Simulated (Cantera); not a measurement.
Predominance diagram of B at 1375 K against the partial pressures of O₂ and N₂ (log10, bar). Cantera with NASA thermochemical tables; ideal gases at 1 bar, condensed phases pure. Candidates: B(s), BN(s), B₂O₃(l). Only these pure phases compete in this equilibrium. 

### Question
Which phase is stable at these pairs, and which metal-bearing vapour leads over it? (-16.8, -5.4); (-18.2, -8.2); (-22.4, 0.1); (-12.6, -7.2); (-18.2, 0.1); (-15.4, -9.1); (-4.2, -8.2)

### Answer
```tsv
log p(O₂)	log p(N₂)	phase	chief vapour	log p (bar)
-16.8	-5.4	B₂O₃(l)	B₂O₃	-5.9
-18.2	-8.2	B₂O₃(l)	B₂O₃	-5.9
-22.4	0.1	BN(s)	BO	-11.3
-12.6	-7.2	B₂O₃(l)	B₂O₃	-5.9
-18.2	0.1	BN(s)	B₂O₃	-7.5
-15.4	-9.1	B₂O₃(l)	B₂O₃	-5.9
-4.2	-8.2	B₂O₃(l)	B₂O₃	-5.9
```
